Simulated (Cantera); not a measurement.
Input: 1 mol CF4, 0.92 mol H2, held at 3450 K and 0.140 bar.

These are equilibrium values from Cantera (NASA tables, ideal gas, pure condensed phases), not measurements of a reactor. Candidate condensed phases: C, C6H6, C7H8, C8H18; 95 gas species. Kinetics and transport are ignored.

Base state: F 0.428, HF 0.405, CF 0.0719, C3 0.0389, H 0.0236, CF2 0.0145, C 0.00970, C2 0.00663 (mole fractions); condensed: gas only.

What changes in the equilibrium state with this change: CF4 replaced by CHF3?


```csv
species,before,after
HF,0.405,0.624
F,0.428,0.140
H,0.0236,0.111
CF2,0.0145,0.00182
CF,0.0719,0.0274
C3,0.0389,0.0616
C,0.00970,0.0113
C4H2,7.81e-7,3.20e-5
C2H2 (acetylene),2.29e-5,0.000692
CF3,1.94e-5,7.95e-7
```
